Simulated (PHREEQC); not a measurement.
Predominance of Fe at 10 °C: total Fe 0.0004 mol/kgw, in an inert sodium salt; pH is set by adding NaOH or an inert acid, and the ionic strength runs from 0.0024 to 0.13 mol/kgw over the map. No CO2 enters from the air. The second axis is pe, inside the stability field of water, with full redox equilibrium. Only these solids could form: Hematite, Magnetite.  Each point names the form that holds most of the Fe.

Computed with PHREEQC (ion-association model, wateq4f.dat).

At pe = -2.5, how does the predominant form change with pH (grid from 3 to 13, step 1)?

Fe+2 at pH 3 to 6; Hematite (solid) at pH 7 to 13.

At pe = -8.5, how does the predominant form change with pH (grid from 9 to 13, step 1)?

Magnetite (solid) at pH 9 to 11; Hematite (solid) at pH 12 to 13.

Phases and species missing from the database can't appear, and slow reactions may keep a real system off this map. Away from 25 °C the constants follow the database's enthalpies or fits; those with neither stay at their 25 °C values. Solid Fe(OH)2 and iron metal are not in the database.
